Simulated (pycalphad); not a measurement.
All values are pycalphad results on the COST 507 light-alloy database (1999) (1 atm), not direct measurements. No gas phase is included, though pure Mg would boil below 1377 °C. The database dates from 1999; later assessments differ in places, in temperatures and in the compounds included. Kinetics are ignored, which matters at the lower temperatures.

**Question.** How does the equilibrium phase assembly of Mg-1.625Cu-2.429Si (wt.%) change on cooling from 1377 °C to 77 °C?

**Answer.** 
```tsv
T (°C)	phases above	phases below
679.4	LIQUID	LIQUID + MG2SI
633.8	LIQUID + MG2SI	HCP_A3 + LIQUID + MG2SI
478.4	HCP_A3 + LIQUID + MG2SI	CUMG2 + HCP_A3 + MG2SI
```
Changes were sought between steps of 25 K, so a narrower field can be missed.

Database names, with the compositions (at.%) that they take in these runs: MG2SI: Mg 67 Si 33; CUMG2: Mg 67 Cu 33. HCP_A3 is hcp.
